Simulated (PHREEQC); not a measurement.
PHREEQC input (ion-association model, phreeqc.dat):

```
SOLUTION 1
  temp 25
  units mol/kgw
  pH 7 charge
  F 0.053
  Cl 0.00556
  Ca 0.00048
  Cu(2) 0.0023
END
```

Output (species under 1e-12 mol/kgw left out):

```
Initial solution 1.

-----------------------------Solution composition------------------------------

	Elements           Molality       Moles

	Ca                4.800e-04   4.800e-04
	Cl                5.560e-03   5.560e-03
	Cu(2)             2.300e-03   2.300e-03
	F                 5.300e-02   5.300e-02

----------------------------Description of solution----------------------------

                                       pH  =   2.216      Charge balance
                                       pe  =   4.000
    Specific Conductance (µS/cm,  25°C)  = 3093
                        Density (g/cm³)  =   0.99785
                               Volume (L)  =   1.00358
                        Activity of water  =   0.999
                 Ionic strength (mol/kgw)  =   1.478e-02
                       Mass of water (kg)  =   1.000e+00
                 Total alkalinity (eq/kg)  =  -5.300e-02
                       Temperature (°C)  =  25.00
                  Electrical balance (eq)  =  -4.906e-15
 Percent error, 100*(Cat-|An|)/(Cat+|An|)  =  -0.00
                               Iterations  =   8
                                  Total H  = 1.110654e+02
                                  Total O  = 5.550622e+01

----------------------------Distribution of species----------------------------

                                               Log       Log       Log    mole V
   Species          Molality    Activity  Molality  Activity     Gamma  cm³/mol

   H+              6.759e-03   6.085e-03    -2.170    -2.216    -0.046      0.00
   OH-             1.883e-12   1.661e-12   -11.725   -11.780    -0.054     -4.01
   H2O             5.551e+01   9.989e-01     1.744    -0.000     0.000     18.07
Ca            4.800e-04
   Ca+2            4.800e-04   2.999e-04    -3.319    -3.523    -0.204    -17.87
Cl            5.560e-03
   Cl-             5.540e-03   4.893e-03    -2.257    -2.310    -0.054     18.16
   CuCl+           2.012e-05   1.779e-05    -4.696    -4.750    -0.053      0.72
   CuCl2           4.660e-08   4.675e-08    -7.332    -7.330     0.001     31.02
Cu(2)         2.300e-03
   Cu+2            2.142e-03   1.351e-03    -2.669    -2.869    -0.200    -26.35
   CuF+            1.382e-04   1.223e-04    -3.859    -3.912    -0.053     (0)
   CuCl+           2.012e-05   1.779e-05    -4.696    -4.750    -0.053      0.72
   CuCl2           4.660e-08   4.675e-08    -7.332    -7.330     0.001     31.02
   CuOH+           2.508e-09   2.218e-09    -8.601    -8.654    -0.053     (0)
   Cu2(OH)2+2      3.507e-12   2.152e-12   -11.455   -11.667    -0.212     (0)
F             5.300e-02
   HF              4.526e-02   4.542e-02    -1.344    -1.343     0.001     12.50
   F-              5.641e-03   4.977e-03    -2.249    -2.303    -0.054     -1.23
   HF2-            9.798e-04   8.672e-04    -3.009    -3.062    -0.053     22.15
   CuF+            1.382e-04   1.223e-04    -3.859    -3.912    -0.053     (0)

------------------------------Saturation indices-------------------------------

  Phase               SI** log IAP   log K(298 K,   1 atm)

  Fluorite          2.47     -8.13  -10.60  CaF2
  H2(g)           -12.48    -15.58   -3.10  H2
  H2O(g)           -1.50     -0.00    1.50  H2O
  O2(g)           -58.33    -61.22   -2.89  O2

**For a gas, SI = log10(fugacity). Fugacity = pressure * phi / 1 atm.
  For ideal gases, phi = 1.
```

Precipitation was switched off in this run. Saturation is exceeded, for instance for Fluorite; the values hold only as long as no solid forms. Rows of some solids may be left out of the saturation table. The pe isn't typed and stays at its default of 4, so the indices of metals, sulfur and redox gases mean little. The printed conductance leaves out ions that have no diffusion coefficient in the database.
